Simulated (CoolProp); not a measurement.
A single-stage vapour-compression cycle with the fluid: evaporating at 310.15 K (dew point), condensing at 367.15 K (bubble point), superheat 2 K, subcooling 5 K, compressor efficiency 0.8, no pressure losses. The same conditions are run with several fluids, on thermodynamics alone (safety and materials aside).

Model: reference Helmholtz-energy equation of state of each fluid (n-butane: Bücker 2006; R236FA: Pan 2012; dimethyl carbonate: Zhou 2011; isobutene: Lemmon 2005; diethyl ether: Thol 2014; R245fa: Akasaka 2015), in CoolProp.

| fluid | cooling COP | pressure ratio | discharge temperature (K) | refrigerating effect (kJ/kg) | volumetric capacity (kJ/m³) |
|---|---|---|---|---|---|
| n-butane | 3.15 | 3.90 | 367.2 | 212 | 1820 |
| R236FA | 2.74 | 4.27 | 367.1 | [?] | 1850 |
| dimethyl carbonate | 3.77 | 8.76 | 378.4 | 315 | 144 |
| isobutene | 3.15 | 3.77 | 369.5 | [?] | 2220 |
| diethyl ether | 3.37 | 5.13 | 367.1 | 230 | 765 |
| R245fa | 3.19 | [?] | 367.1 | 112 | 1410 |

Problem. Some entries are withheld; supply them.

Solution. 
- R236FA, refrigerating effect (kJ/kg): 69.7
- isobutene, refrigerating effect (kJ/kg): 211
- R245fa, pressure ratio: 4.87

The compression ends wet for: n-butane; R236FA; diethyl ether; R245fa.
